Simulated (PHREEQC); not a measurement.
0.011 mol of Quartz (SiO2) reacts with 1 kg of water at 40 °C by the database's rate law, with 12 m² per mol, salt factor 1. Oxygen is held at 0.21 atm. CO2 is held at log p = -2.5 (atm). Nothing may precipitate in this run.

Computed with PHREEQC (ion-association model, phreeqc.dat).

```json
[
 {"time (s)": "625000", "pH": "5.21", "dissolved Si (mol/kgw)": "9.54e-9", "SI of Quartz": "-4.25"},
 {"time (s)": "1250000", "pH": "5.21", "dissolved Si (mol/kgw)": "1.91e-8", "SI of Quartz": "-3.95"},
 {"time (s)": "1880000", "pH": "5.21", "dissolved Si (mol/kgw)": "2.86e-8", "SI of Quartz": "-3.77"},
 {"time (s)": "2500000", "pH": "5.21", "dissolved Si (mol/kgw)": "3.82e-8", "SI of Quartz": "-3.65"},
 {"time (s)": "3120000", "pH": "5.21", "dissolved Si (mol/kgw)": "4.77e-8", "SI of Quartz": "-3.55"},
 {"time (s)": "3750000", "pH": "5.21", "dissolved Si (mol/kgw)": "5.72e-8", "SI of Quartz": "-3.47"},
 {"time (s)": "4380000", "pH": "5.21", "dissolved Si (mol/kgw)": "6.68e-8", "SI of Quartz": "-3.41"},
 {"time (s)": "5000000", "pH": "5.21", "dissolved Si (mol/kgw)": "7.63e-8", "SI of Quartz": "-3.35"},
 {"time (s)": "5620000", "pH": "5.21", "dissolved Si (mol/kgw)": "8.58e-8", "SI of Quartz": "-3.30"},
 {"time (s)": "6250000", "pH": "5.21", "dissolved Si (mol/kgw)": "9.54e-8", "SI of Quartz": "-3.25"},
 {"time (s)": "6880000", "pH": "5.21", "dissolved Si (mol/kgw)": "1.05e-7", "SI of Quartz": "-3.21"},
 {"time (s)": "7500000", "pH": "5.21", "dissolved Si (mol/kgw)": "1.14e-7", "SI of Quartz": "-3.17"},
 {"time (s)": "8120000", "pH": "5.21", "dissolved Si (mol/kgw)": "1.24e-7", "SI of Quartz": "-3.14"},
 {"time (s)": "8750000", "pH": "5.21", "dissolved Si (mol/kgw)": "1.33e-7", "SI of Quartz": "-3.10"},
 {"time (s)": "9380000", "pH": "5.21", "dissolved Si (mol/kgw)": "1.43e-7", "SI of Quartz": "-3.07"},
 {"time (s)": "1.00e7", "pH": "5.21", "dissolved Si (mol/kgw)": "1.53e-7", "SI of Quartz": "-3.05"}
]
```

Complexes and solids missing from the database can't appear. At this temperature some constants are extrapolated from 25 °C, and those without enthalpy data are left unchanged.
